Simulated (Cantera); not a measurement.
Charge: 1 mol acetone, 2.1 mol H2O, 1 mol H2, at 2898.15 K and 7.50 Torr.

These are equilibrium values from Cantera (NASA tables, ideal gas, pure condensed phases), not measurements of a reactor. The feed counts by its element totals alone. Equilibrium is a limit: real reactors are often held back by kinetics, nucleation or transport.

```csv
species,before,after
H2,0.218,0.588
CO,0.240,0.315
H,0.534,0.0870
O,0.00299,3.89e-5
O2,1.43e-5,2.46e-7
OH,0.00197,0.000424
H2O,0.00263,0.00935
CO2,0.000402,0.000696
```
Gas species are given as mole fractions.

What was changed between the two runs?
A. pressure from 7.50 Torr to 1 atm
B. pressure from 7.50 Torr to 2.33 Torr
C. temperature from 2898.15 K to 1798 K
D. acetone replaced by CH3OH

A, pressure from 7.50 Torr to 1 atm
